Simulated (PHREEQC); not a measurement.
Part of a PHREEQC output (ion-association model, phreeqc.dat) (species under 1e-09 mol/kgw left out):

```
Initial solution 1.

-----------------------------Solution composition------------------------------

	Elements           Molality       Moles

	Cl                1.720e-02   1.720e-02
	Cu(2)             5.200e-03   5.200e-03
	Na                6.800e-03   6.800e-03
	S(6)              5.200e-03   5.200e-03

----------------------------Description of solution----------------------------

                                       pH  =   2.106      Charge balance
                                       pe  =   4.000
    Specific Conductance (µS/cm,  25°C)  = 5087
                        Density (g/cm³)  =   0.99834
                               Volume (L)  =   1.00327
                        Activity of water  =   0.999
                 Ionic strength (mol/kgw)  =   3.190e-02
                       Mass of water (kg)  =   1.000e+00
                 Total alkalinity (eq/kg)  =  -1.040e-02
                       Temperature (°C)  =  25.00
                  Electrical balance (eq)  =   9.204e-15
 Percent error, 100*(Cat-|An|)/(Cat+|An|)  =   0.00
                               Iterations  =   9
                                  Total H  = 1.110228e+02
                                  Total O  = 5.552702e+01

----------------------------Distribution of species----------------------------

                                               Log       Log       Log    mole V
   Species          Molality    Activity  Molality  Activity     Gamma  cm³/mol

   H+              8.993e-03   7.839e-03    -2.046    -2.106    -0.060      0.00
   H2O             5.551e+01   9.993e-01     1.744    -0.000     0.000     18.07
Cl            1.720e-02
   Cl-             1.709e-02   1.440e-02    -1.767    -1.842    -0.075     18.21
   CuCl+           1.074e-04   9.063e-05    -3.969    -4.043    -0.074      0.78
   CuCl2           6.955e-07   7.007e-07    -6.158    -6.154     0.003     31.02
Cu(2)         5.200e-03
   Cu+2            4.351e-03   2.339e-03    -2.361    -2.631    -0.269    -26.21
   CuSO4           7.410e-04   7.465e-04    -3.130    -3.127     0.003     13.09
   CuCl+           1.074e-04   9.063e-05    -3.969    -4.043    -0.074      0.78
   CuCl2           6.955e-07   7.007e-07    -6.158    -6.154     0.003     31.02
   CuOH+           3.534e-09   2.982e-09    -8.452    -8.526    -0.074     (0)
Na            6.800e-03
   Na+             6.747e-03   5.731e-03    -2.171    -2.242    -0.071     -1.27
   NaSO4-          5.265e-05   4.490e-05    -4.279    -4.348    -0.069     15.03
S(6)          5.200e-03
   SO4-2           2.999e-03   1.563e-03    -2.523    -2.806    -0.283     15.07
   HSO4-           1.407e-03   1.191e-03    -2.852    -2.924    -0.072     40.41
   CuSO4           7.410e-04   7.465e-04    -3.130    -3.127     0.003     13.09
   NaSO4-          5.265e-05   4.490e-05    -4.279    -4.348    -0.069     15.03

------------------------------Saturation indices-------------------------------

  Phase               SI** log IAP   log K(298 K,   1 atm)

  H2(g)           -12.26    -15.36   -3.10  H2
  H2O(g)           -1.50     -0.00    1.50  H2O
  Halite           -5.65     -4.08    1.57  NaCl
  O2(g)           -58.77    -61.66   -2.89  O2

**For a gas, SI = log10(fugacity). Fugacity = pressure * phi / 1 atm.
  For ideal gases, phi = 1.
```

Q: What share of the S does its main species hold, and what mean charge does dissolved S carry?

A: SO4-2 holds 58 % of the S; over all its species the charge per S is -1.43.

Precipitation was switched off in this run. Rows of some solids may be left out of the saturation table. The pe isn't typed and stays at its default of 4, so the indices of metals, sulfur and redox gases mean little.
